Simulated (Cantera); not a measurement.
**Premixed flame**

A freely propagating, adiabatic, planar premixed flame of C₂H₄ : O₂ : N₂ = 1 : 4.17 : 15.8 (molar parts), unburnt at 700 K and 3150 Torr; multicomponent transport, grid criteria slope 0.08 and curve 0.16, no radiation.

Cantera simulation using GRI-Mech 3.0 (53 species, 325 reactions); the numbers are that mechanism's predictions, not measurements. GRI-Mech 3.0 was tuned for natural gas; its chemistry of ethylene as a main component is partial and can be far from experiment. Burning velocities carry a grid error of a few per cent, more on coarse grids.

```tsv
z (mm)	T (K)	u (m/s)	x C₂H₄	x O₂	x H	x N₂O	x CO	x O
-0.231	700	1.90	0.0477	0.199	<1e-8	<1e-8	2.75e-6	<1e-8
-0.154	701	1.90	0.0476	0.199	<1e-8	<1e-8	2.65e-5	<1e-8
-0.115	704	1.91	0.0476	0.198	<1e-8	<1e-8	0.000149	<1e-8
-0.0768	722	1.97	0.0471	0.196	1.85e-8	<1e-8	0.000959	3.46e-8
-0.0384	910	2.50	0.0407	0.180	1.51e-5	1.34e-8	0.0104	4.85e-6
-0.0192	1246	3.46	0.0252	0.149	0.000328	6.03e-8	0.0296	0.000106
0	1618	4.55	0.00682	0.112	0.00152	1.99e-7	0.0517	0.000946
0.0192	1820	5.13	0.000566	0.0877	0.00276	4.54e-7	0.0560	0.00335
0.0384	1902	5.34	1.92e-5	0.0769	0.00333	7.25e-7	0.0478	0.00539
0.0768	1999	5.57	2.53e-8	0.0682	0.00335	1.00e-6	0.0329	0.00600
0.154	2114	5.84	<1e-8	0.0619	0.00233	1.15e-6	0.0196	0.00479
0.307	2214	6.08	<1e-8	0.0584	0.00107	1.28e-6	0.0115	0.00286
0.615	2281	6.23	<1e-8	0.0565	0.000399	1.24e-6	0.00642	0.00148
```
x: mole fraction of selected species; z is measured from the peak of heat release.

| Quantity | Result |
|---|---|
| laminar burning velocity | 190 cm/s |
| thermal thickness | 0.0768 mm |
| peak x(H) | 0.00347 |
| peak x(CO) | 0.0568 |
| peak x(O) | 0.00606 |
| grid points | 138 |
